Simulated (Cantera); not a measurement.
An isothermal, constant-pressure homogeneous reactor starts with 48.3 % CH4, 42.5 % H2O, 9.18 % H2, at 2050 K and 5.00 bar.

Cantera simulation using GRI-Mech 3.0 (53 species, 325 reactions); the numbers are that mechanism's predictions, not measurements.

One state of this run: x CH4 = 0.00592; x H2O = 0.0137; x H2 = 0.747; x CH2CO = 1.78e-6; x H2O2 = <1e-12; x O2 = 1.00e-11. x: mole fraction; the columns are a selection and need not sum to one.

Question: Which value of t (s) does it belong to?
(A) 0.00315
(B) 0.0500
(C) 3.15
(D) 50.0

Answer: B, 0.0500
